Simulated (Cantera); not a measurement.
A perfectly stirred reactor is fed with C₂H₆ : O₂ : N₂ = 1 : 1.94 : 8.17 (molar parts), at 1.10 bar; it is adiabatic with a 450 K inlet, and is followed from long to short residence time, starting on the burning branch (τ in s: 0.075, 0.039, 0.02, 0.01, 0.0053, 0.0027, 0.0014, 0.00072, 0.00037, 0.00019, 9.8e-05, 5.1e-05).

Cantera simulation using GRI-Mech 3.0 (53 species, 325 reactions); the numbers are that mechanism's predictions, not measurements.

What does this change do: pressure from 1.10 bar to 0.520 bar?


```tsv
quantity	before	after
blow-out, bracketed by the residence times tried	burning at 1.40 ms, out at 0.720 ms	burning at 2.70 ms, out at 1.40 ms
x(C₂H₆) at τ = 75.0 ms	1.83e-5	2.01e-5
x(O₂) at τ = 75.0 ms	0.000639	0.000673
x(C₂H₄) at τ = 75.0 ms	0.000106	9.68e-5
x(CH₂O) at τ = 75.0 ms	6.51e-6	7.97e-6
x(CH₄) at τ = 75.0 ms	0.00485	0.00328
x(C₂H₆) at τ = 1.40 ms	0.000689	0.0900
x(O₂) at τ = 1.40 ms	0.0119	0.175
x(C₂H₄) at τ = 1.40 ms	0.00206	<1e-12
x(CH₂O) at τ = 1.40 ms	0.000104	<1e-12
x(CH₄) at τ = 1.40 ms	0.00746	<1e-12
```

What does this change do: N2 8.17 to 6 parts?


| quantity | before | after |
|---|---|---|
| blow-out, bracketed by the residence times tried | burning at 1.40 ms, out at 0.720 ms | burning at 0.370 ms, out at 0.190 ms |
| x(C₂H₆) at τ = 75.0 ms | 1.83e-5 | 2.99e-6 |
| x(O₂) at τ = 75.0 ms | 0.000639 | 0.000177 |
| x(C₂H₄) at τ = 75.0 ms | 0.000106 | 1.44e-5 |
| x(CH₂O) at τ = 75.0 ms | 6.51e-6 | 4.05e-6 |
| x(CH₄) at τ = 75.0 ms | 0.00485 | 0.00174 |
| x(C₂H₆) at τ = 1.40 ms | 0.000689 | 0.000110 |
| x(O₂) at τ = 1.40 ms | 0.0119 | 0.00370 |
| x(C₂H₄) at τ = 1.40 ms | 0.00206 | 0.000358 |
| x(CH₂O) at τ = 1.40 ms | 0.000104 | 5.44e-5 |
| x(CH₄) at τ = 1.40 ms | 0.00746 | 0.00416 |
